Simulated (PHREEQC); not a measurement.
PHREEQC input (ion-association model, wateq4f.dat):

```
SOLUTION_MASTER_SPECIES
  An  An-  0  An  62.0  # stands for a non-complexing anion
SOLUTION_SPECIES
  An- = An-
    -log_k 0
    -gamma 3.0 0
PHASES
  Fix_H+
    H+ = H+
    -log_k 0
SOLUTION 1
  temp 25
  units mmol/kgw
  pH 7 charge
  Cl 6.2
  Mg 3.1
  S(6) 0.19
  Ag 0.38
  Na 100
  An 100
END
SELECTED_OUTPUT 1
  -reset false
  -pH true
  -pe true
  -ionic_strength true
  -water true
  -totals Ag Cl Mg Na S S(-2) S(6)
  -molalities Hfo_wOH Hfo_wOH2+ Hfo_wO- Hfo_sOH Hfo_sOH2+ Hfo_sO- Hfo_wSO4- Hfo_wOHSO4-2 Hfo_wOMg+ Hfo_sOAg
    Hfo_wOAg
  -saturation_indices Brucite Cerargyrite Ag2O Ag2SO4 Halite Mirabilite Epsomite
USER_PUNCH 1
  -headings sigma psi
  10 PUNCH EDL("sigma", "Hfo"), EDL("psi", "Hfo")
PRINT
  -reset false
USE solution 1
SURFACE 1
  Hfo_wOH 0.00247191 600 1.1
  Hfo_sOH 6.17978e-05
EQUILIBRIUM_PHASES 1
  Fix_H+ -4 HAn 10
    -force_equality true
  O2(g) -0.68 10
END
# ... the last block is repeated for the other 16 points of pH, with NaOH or the acid as the point needs
```

Selected output (columns that matter, 17 of 17 rows; pH added in front):

```
pH	mu	Ag	Cl	Mg	Na	S	si_Brucite	si_Cerargyrite	si_Ag2O	si_Halite	si_Mirabilite	si_Epsomite	sigma	psi
4	0.11041	0.00037997	0.0062	0.0031	0.1	2.0522e-06	-11.753	2.8295	-13.697	-5.0546	-7.3609	-7.021	0.2779	0.13679
4.5	0.11019	0.00037979	0.0062	0.0031	0.1	3.399e-06	-10.753	2.8293	-12.697	-5.0545	-7.1404	-6.8004	0.23838	0.12905
5	0.11	0.00037894	0.0062	0.0031	0.1	7.529e-06	-9.7529	2.8283	-11.7	-5.0543	-6.7943	-6.4543	0.18843	0.11721
5.5	0.10983	0.0003756	0.0062	0.0030998	0.1	2.0404e-05	-8.7529	2.8244	-10.708	-5.0538	-6.3609	-6.021	0.13947	0.10222
6	0.10969	0.00036583	0.0062	0.0030985	0.1	5.4403e-05	-7.7534	2.8127	-9.7334	-5.0529	-5.9347	-5.5953	0.099209	0.085645
6.5	0.10958	0.00034809	0.0062	0.0030892	0.1	0.00011071	-6.7552	2.7907	-8.7807	-5.0512	-5.6259	-5.2883	0.068879	0.068725
7	0.10934	0.0003303	0.0062	0.0030295	0.1	0.00015896	-5.764	2.7675	-7.8306	-5.0494	-5.4677	-5.139	0.046072	0.051794
7.5	0.10902	0.00031765	0.0062	0.002789	0.10044	0.00017823	-4.7998	2.7503	-6.8676	-5.0462	-5.4113	-5.1224	0.032701	0.0394
8	0.10868	0.00030761	0.0061999	0.002404	0.10125	0.00018386	-3.8641	2.7361	-5.8981	-5.0415	-5.3864	-5.169	0.028909	0.035511
8.5	0.10838	0.00029941	0.0061998	0.0020818	0.10192	0.00018713	-2.9265	2.7241	-4.9237	-5.0377	-5.3694	-5.2203	0.027717	0.034275
9	0.10822	0.00029447	0.0061997	0.0019011	0.10231	0.00018891	-1.9664	2.7168	-3.9394	-5.0355	-5.3599	-5.254	0.027005	0.033524
9.5	0.10817	0.00029229	0.0061997	0.0018262	0.1025	0.00018963	-0.9855	2.7134	-2.9466	-5.0345	-5.3557	-5.2706	0.02664	0.03313
10	0.10822	0.00029138	0.0061997	0.0018003	0.10267	0.00018987	0.003	2.7118	-1.9499	-5.0337	-5.3534	-5.2812	0.026395	0.032856
10.5	0.10844	0.00029069	0.0061997	0.0017932	0.10304	0.00018995	0.9847	2.7101	-0.9534	-5.0322	-5.3499	-5.2989	0.025973	0.032362
11	0.10917	0.0002893	0.0061997	0.0017948	0.10412	0.00018998	1.9366	2.7056	0.0376	-5.0279	-5.3408	-5.3465	0.024854	0.031025
11.5	0.1117	0.00028591	0.0061997	0.0018051	0.10738	0.00018999	2.8135	2.6905	1.0075	-5.0153	-5.3164	-5.4703	0.022077	0.027586
12	0.12044	0.00028057	0.0061997	0.0018257	0.1171	0.00018999	3.5631	2.6305	1.8874	-4.9802	-5.2569	-5.7308	0.01674	0.020572
```

Along this series the solution becomes supersaturated in solids that the run did not let form, among them Brucite, Cerargyrite, Ag2O. Complexes and solids missing from the database can't appear.
